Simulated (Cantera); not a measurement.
Source: NASA polynomial tables (part measured, part estimated), evaluated in Cantera. Values are per mole of reaction as written; species without (g) are pure solids or liquids, kept so even where they would boil at 1 bar.

Ti₂O₃ + 3 NO(g) = 2 Ti + 3 NO₂(g)

| T (K) | ΔH° (kJ) | ΔS° (J/K) | ΔG° (kJ) | log10 K | condensed phases |
|---|---|---|---|---|---|
| 748 | 1333.5 | 39.6 | 1303.9 | -91.05 | Ti₂O₃(s), Ti(α) |
| 948 | 1327.8 | 32.8 | 1296.7 | -71.45 | Ti₂O₃(s), Ti(α) |
| 1148 | 1324.4 | 29.5 | 1290.5 | -58.72 | Ti₂O₃(s), Ti(α) |
| 1348 | 1326.0 | 31.3 | 1283.9 | -49.75 | Ti₂O₃(s), Ti(β) |
| 1548 | 1321.0 | 27.8 | 1278.0 | -43.12 | Ti₂O₃(s), Ti(β) |
| 1748 | 1317.3 | 25.5 | 1272.7 | -38.03 | Ti₂O₃(s), Ti(β) |
| 1948 | 1344.2 | 39.3 | 1267.7 | -33.99 | Ti₂O₃(s), Ti(l) |
| 2148 | … | … | … | … | Ti₂O₃(l), Ti(l) |
| 2348 | … | … | … | … | Ti₂O₃(l), Ti(l) |
| 2548 | … | … | … | … | Ti₂O₃(l), Ti(l) |

Problem. Complete the blanks.

Solution. 
- 2148, ΔH° (kJ): 1240.5
- 2148, ΔS° (J/K): -9.7
- 2148, ΔG° (kJ): 1261.4
- 2148, log10 K: -30.67
- 2348, ΔH° (kJ): 1241.1
- 2348, ΔS° (J/K): -9.5
- 2348, ΔG° (kJ): 1263.3
- 2348, log10 K: -28.10
- 2548, ΔH° (kJ): 1241.8
- 2548, ΔS° (J/K): -9.2
- 2548, ΔG° (kJ): 1265.2
- 2548, log10 K: -25.94
